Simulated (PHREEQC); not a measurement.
PHREEQC input (ion-association model, wateq4f.dat):

```
SOLUTION 1
  temp 25
  units mol/kgw
  pH 7 charge
  Cl 0.07399
  Li 0.073
END
```

Output:

```
Initial solution 1.

-----------------------------Solution composition------------------------------

	Elements           Molality       Moles

	Cl                7.399e-02   7.399e-02
	Li                7.300e-02   7.300e-02

----------------------------Description of solution----------------------------

                                       pH  =   3.081      Charge balance
                                       pe  =   4.000
                        Activity of water  =   0.997
                 Ionic strength (mol/kgw)  =   7.399e-02
                       Mass of water (kg)  =   1.000e+00
                 Total alkalinity (eq/kg)  =  -9.900e-04
                       Temperature (°C)  =  25.00
                  Electrical balance (eq)  =  -1.495e-16
 Percent error, 100*(Cat-|An|)/(Cat+|An|)  =  -0.00
                               Iterations  =   6
                                  Total H  = 1.110134e+02
                                  Total O  = 5.550622e+01

----------------------------Distribution of species----------------------------

                                               Log       Log       Log    mole V
   Species          Molality    Activity  Molality  Activity     Gamma  cm³/mol

   H+              9.900e-04   8.294e-04    -3.004    -3.081    -0.077      0.00
   OH-             1.536e-11   1.204e-11   -10.814   -10.919    -0.106     (0)
   H2O             5.551e+01   9.975e-01     1.744    -0.001     0.000     18.07
Cl            7.399e-02
   Cl-             7.399e-02   5.816e-02    -1.131    -1.235    -0.105     (0)
H(0)          9.574e-18
   H2              4.787e-18   4.869e-18   -17.320   -17.313     0.007     (0)
Li            7.300e-02
   Li+             7.300e-02   5.929e-02    -1.137    -1.227    -0.090     (0)
O(0)          0.000e+00
   O2              0.000e+00   0.000e+00   -57.765   -57.757     0.007     (0)

------------------------------Saturation indices-------------------------------

  Phase               SI** log IAP   log K(298 K,   1 atm)

  H2(g)           -14.16    -17.31   -3.15  H2
  H2O(g)           -1.51     -0.00    1.51  H2O
  O2(g)           -54.86    -57.76   -2.89  O2

**For a gas, SI = log10(fugacity). Fugacity = pressure * phi / 1 atm.
  For ideal gases, phi = 1.
```

Precipitation was switched off in this run. Species that the database lacks are ignored. Rows of some solids may be left out of the saturation table. The pe isn't typed and stays at its default of 4, so the indices of metals, sulfur and redox gases mean little.
